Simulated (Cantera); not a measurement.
A closed system holds: 1 mol Si, a varied amount of CO₂, 260 mol N₂, at 2.70e-6 bar.

Cantera equilibrium calculation (NASA polynomials, part measured and part estimated; ideal gas, pure solids and liquids). Candidate condensed phases: C, Si, SiC, SiO₂, Si₂N₂O, Si₃N₄; 34 gas species. N₂ is the only nitrogen source here; it is nearly inert below about 1500 K, so the nitride shown seldom forms there in practice. Mutual solubility and eutectic melting of coexisting phases are not modelled. The tables hold silica as quartz up to 1696 K and as liquid above; real silica turns to tridymite and cristobalite and melts near 1996 K. Kinetics and transport are ignored.

Task: What condenses at these points (T in °C, n(CO₂) in mol): (1052, 0.088); (1102, 0.17); (1152, 0.12); (1352, 1.8); (1402, 1.3); (1402, 1.8); (1102, 1.3); (1002, 0.34)?

Result: 
```tsv
T (°C)	n(CO₂) in mol	condensed phases	Si condensed (%)
1052	0.088	SiC + Si₃N₄	82.8
1102	0.17	Si + SiC	62.5
1152	0.12	Si + SiC	60.7
1352	1.8	gas only	0.0
1402	1.3	gas only	0.0
1402	1.8	gas only	0.0
1102	1.3	SiO₂	29.7
1002	0.34	SiC + Si₂N₂O	86.0
```
